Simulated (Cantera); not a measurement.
A perfectly stirred reactor is fed with 3.83 % C₂H₆, 13.4 % O₂, 82.8 % N₂, equivalence ratio 1.0, at 10.0 bar; it is adiabatic with a 650 K inlet, and is followed from long to short residence time, starting on the burning branch (τ in s: 0.23, 0.077, 0.026, 0.009, 0.0031, 0.0011, 0.00036, 0.00012, 4.2e-05).

Cantera simulation using GRI-Mech 3.0 (53 species, 325 reactions); the numbers are that mechanism's predictions, not measurements.

One state of this run: T (K) = 1969; x C₂H₆ = 1.71e-5; x O₂ = 0.00760; x H₂O₂ = 4.50e-7; x CH₂O = 1.24e-5; x N₂O = 6.25e-7; x NO = 0.000129. x: mole fraction; the columns are a selection and need not sum to one.

Q: Which value of τ (s) does it belong to?
A. 0.0090
B. 0.00036
C. 0.00012
D. 0.026

A: B, 0.00036
